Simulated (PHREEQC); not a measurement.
Solution (25 °C): 140 mmol/kgw Pb(NO3)2, 150 mmol/kgw ZnCl2, 120 mmol/kgw HCl and 0.27 mmol/kgw NaCl. Closed to the air; pH follows from the charge balance.

Computed with PHREEQC (ion-association model, wateq4f.dat).

**Question.** The ionic strength comes out as 0.694 mol/kgw. What activity coefficients do PbCl3-, ZnCl3-, Pb+2, PbNO3+, Cl- get?

**Answer.** PbCl3- 0.75, ZnCl3- 0.63, Pb+2 0.31, PbNO3+ 0.75, Cl- 0.62.

No solid was allowed to form. The solution is supersaturated, for example in Cotunnite, so a real one may precipitate; this is no full list.
